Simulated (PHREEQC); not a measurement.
Predominance of Mn at 25 °C: total Mn 0.0001 mol/kgw, Cl 0.0019, in an inert sodium salt; pH is set by adding NaOH or an inert acid, and the ionic strength runs from 0.0073 to 0.41 mol/kgw over the map. No CO2 enters from the air. The second axis is log10 of total C(4) in mol/kgw; Mn is present as Mn(2), closed to oxygen. Solids allowed: Rhodochrosite, Pyrochroite. Others were left out.  Each point names the form that holds most of the Mn.

Equilibrium calculation in PHREEQC: ion-association model, wateq4f.dat.

```
log total C(4) | pH from 2 to 12 in steps of 0.83
    -1 | 1111122222222
 -1.33 | 1111122222222
 -1.67 | 1111122222222
    -2 | 1111112222223
 -2.33 | 1111112222223
 -2.67 | 1111112222223
    -3 | 1111112222223
 -3.33 | 1111111222223
 -3.67 | 1111111222233
    -4 | 1111111122233
 -4.33 | 1111111111333
 -4.67 | 1111111111333
    -5 | 1111111111333
```

Key: 1 = Mn+2, 2 = Rhodochrosite (solid), 3 = Pyrochroite (solid).

Phases and species missing from the database can't appear, and slow reactions may keep a real system off this map.
